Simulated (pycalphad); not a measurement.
Source of the numbers: pycalphad with the COST 507 light-alloy database (1999); pressure 1 atm. The database dates from 1999; later assessments differ in places, in temperatures and in the compounds included.

### Question
How does the equilibrium phase assembly of Al-1.427Si-0.673C (wt.%) change on cooling from 1577 °C to 227 °C?

### Answer
```
T (°C)                    phases above                   phases below
-------  -----------------------------  -----------------------------
719.3                   AL4C3 + LIQUID       AL4C3 + AL8SIC7 + LIQUID
691.5         AL4C3 + AL8SIC7 + LIQUID               AL8SIC7 + LIQUID
653.1                 AL8SIC7 + LIQUID      AL8SIC7 + FCC_A1 + LIQUID
604.5        AL8SIC7 + FCC_A1 + LIQUID      AL4SIC4 + FCC_A1 + LIQUID
601.8        AL4SIC4 + FCC_A1 + LIQUID               AL4SIC4 + FCC_A1
531.6                 AL4SIC4 + FCC_A1  AL4SIC4 + DIAMOND_A4 + FCC_A1
425 ± 1  AL4SIC4 + DIAMOND_A4 + FCC_A1  AL8SIC7 + DIAMOND_A4 + FCC_A1
```
Changes were sought between steps of 50 K, so a narrower field can be missed. At the top of the range, 1577 °C, the alloy is not yet fully liquid: it holds LIQUID + AL4C3.

Database names, with the compositions (at.%) that they take in these runs: AL4C3: Al 57 C 43; AL8SIC7: Al 50 C 44 Si 6; AL4SIC4: Al 44 C 44 Si 11. FCC_A1 is fcc; DIAMOND_A4 is diamond (Si).
